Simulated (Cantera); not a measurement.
A freely propagating, adiabatic, planar premixed flame of 5.42 % C2H4, 19.8 % O2, 74.8 % N2, equivalence ratio 0.82, unburnt at 700 K and 0.987 atm; unity-Lewis-number transport, grid criteria slope 0.08 and curve 0.16, no radiation.

Computed with Cantera and GRI-Mech 3.0 (53 species, 325 reactions). GRI-Mech 3.0 was tuned for natural gas; its chemistry of ethylene as a main component is partial and can be far from experiment. Unity Lewis numbers drop preferential diffusion, which matters most where H2 and H carry the flame. Burning velocities carry a grid error of a few per cent, more on coarse grids.

Q: Predict: laminar burning velocity; thermal thickness; peak x(H); peak x(HCN); peak x(CH2CO).

A: 
* **laminar burning velocity**: 224 cm/s
* **thermal thickness**: 0.260 mm
* **peak x(H)**: 0.0120
* **peak x(HCN)**: 1.26e-6
* **peak x(CH2CO)**: 0.00234
